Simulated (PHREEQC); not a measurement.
Sulfide liquor (model solution)

Make-up at 20 °C: 0.0049 mol/kgw Na2S, 0.0012 mol/kgw NaOH and 0.0059 mol/kgw NaAsO2. Closed to the air; pH follows from the charge balance.

Computed with PHREEQC (ion-association model, wateq4f.dat).

No solid was allowed to form.

Estimate the pH, ionic strength.

pH 11.90; ionic strength 0.0173 mol/kgw.

In which forms is As present?

H2AsO3- 96 %, AsS(OH)(HS)- 3.6 % of the As.

The database's pK near 12.9 for HS-/S-2 is now thought far too low, so its S-2 is overstated. The polysulfide entries of wateq4f.dat were taken out for this run.
